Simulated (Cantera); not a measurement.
Cantera run, input and output.

```python
import numpy as np
import cantera as ct

gas = ct.Solution("gri30.yaml")


def delay(T, t_max=10):
    gas.TPX = T, 100000, {'C2H4': 1, 'O2': 1.5, 'N2': 5.64}
    reactor = ct.IdealGasConstPressureReactor(gas, clone=False)
    net = ct.ReactorNet([reactor])
    net.rtol, net.atol = 1e-8, 1e-16
    while net.time < t_max:
        t_old, T_old = net.time, reactor.T
        net.step()
        if reactor.T > T + 400:  # ignition: a rise of 400 K
            return t_old + (T + 400 - T_old) / (reactor.T - T_old) * (net.time - t_old)
    return np.nan


taus = []
for T in [1075, 1175, 1275, 1375, 1475, 1575]:
    taus.append(delay(T))
    print(f"T0 = {T:6g} K   tau = {taus[-1]:.4e} s")
```

It prints:

```
T0 =   1075 K   tau = 2.5917e-02 s
T0 =   1175 K   tau = 1.0875e-03 s
T0 =   1275 K   tau = 1.3998e-04 s
T0 =   1375 K   tau = 5.3802e-05 s
T0 =   1475 K   tau = 3.0463e-05 s
T0 =   1575 K   tau = 2.0188e-05 s
```

Cantera simulation using GRI-Mech 3.0 (53 species, 325 reactions); the numbers are that mechanism's predictions, not measurements. GRI-Mech 3.0 was tuned for natural gas; its chemistry of ethylene as a main component is partial and can be far from experiment.
